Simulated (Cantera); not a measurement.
Charge: 1 mol CHF₃, 1.8 mol HCl, held at 2.00e-5 bar.

Cantera equilibrium calculation (NASA polynomials, part measured and part estimated; ideal gas, pure solids and liquids). Candidate condensed phases: C, C₆H₆, C₇H₈, C₈H₁₈; 135 gas species. Ions and electrons are included (thermal ionisation). Rates play no part. All values below are at 2977 °C.

Base state: F 0.347, H 0.324, Cl 0.210, C 0.115, HF 0.00232, C₂ 0.000497, CF 0.000328, C₃ 2.36e-5 (mole fractions); condensed: gas only.

**Question.** What changes in the equilibrium state with this change: HCl from 1.8 to 0.63 mol?

**Answer.** 
```csv
species,before,after
F,0.347,0.478
H,0.324,0.259
C,0.115,0.158
Cl,0.210,0.101
HCl,1.97e-5,7.56e-6
C₃,2.36e-5,6.06e-5
CF,0.000328,0.000618
```
